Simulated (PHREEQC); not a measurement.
Dissolve 0.024 mmol/kgw H4SiO4 and 180 mmol/kgw FeSO4 at 25 °C. Closed to the air; pH follows from the charge balance.

Computed with PHREEQC (ion-association model, phreeqc.dat).

Problem. Give the saturation index SI = log(IAP/K) of Chalcedony (SiO2), SiO2(a) (SiO2), Quartz (SiO2), Melanterite (FeSO4:7H2O), before anything precipitates. Which could form?

Solution. Chalcedony -1.03; SiO2(a) -1.87; Quartz -0.60; Melanterite -1.07. All of them are undersaturated. (pH 5.82.)
